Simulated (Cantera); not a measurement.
Cantera run:

```python
import numpy as np
import cantera as ct

gas_names = """
    OH H2
""".split()
cond_names = """
    FeO(s) FeO(L) Fe3O4(s)
""".split()


# ... load() reads the species with a 1 bar reference pressure and builds the phases ...
species = {s.name: s for s in load("nasa_gas.yaml", gas_names) + load("nasa_condensed.yaml", cond_names)}
# Each term lists the table entries of one substance; the one whose range holds T is used.
reactions = {
    '6 FeO + 2 OH(g) = H2(g) + 2 Fe3O4':
        [(-6, ['FeO(s)', 'FeO(L)']), (-2, ['OH']), (1, ['H2']), (2, ['Fe3O4(s)'])],
}


def pick(names, T):
    return next(species[n] for n in names if species[n].thermo.min_temp <= T <= species[n].thermo.max_temp)


results = []
for label, terms in reactions.items():
    print(label)
    print("     T/K   dH/kJ  dS/(J/K)   dG/kJ   log10 K")
    for T in [1023, 1098, 1173, 1248, 1323, 1398, 1473, 1548]:
        used = [(nu, pick(names, T)) for nu, names in terms]
        dH = sum(nu * s.thermo.h(T) for nu, s in used) / 1e6
        dS = sum(nu * s.thermo.s(T) for nu, s in used) / 1e3
        dG = dH - T * dS / 1e3
        logK = -dG * 1e6 / (ct.gas_constant * T * np.log(10))
        results.append((label, T, dH, dS, dG, logK, [s.name for _, s in used]))
        print(f"{T:8g} {dH:8.1f} {dS:8.1f} {dG:8.1f} {logK:8.2f}")
```

Result:

```
6 FeO + 2 OH(g) = H2(g) + 2 Fe3O4
     T/K   dH/kJ  dS/(J/K)   dG/kJ   log10 K
    1023   -646.4   -255.5   -385.0    19.66
    1098   -645.6   -254.7   -365.9    17.41
    1173   -645.1   -254.3   -346.8    15.44
    1248   -645.0   -254.2   -327.8    13.72
    1323   -645.1   -254.3   -308.7    12.19
    1398   -645.6   -254.6   -289.6    10.82
    1473   -646.3   -255.1   -270.5     9.59
    1548   -647.2   -255.8   -251.3     8.48
```

Cantera with NASA thermochemical tables; ideal gases at 1 bar, condensed phases pure. FeO: taken at fixed stoichiometry. Condensed species are held in their standard states even where they would react or evaporate.
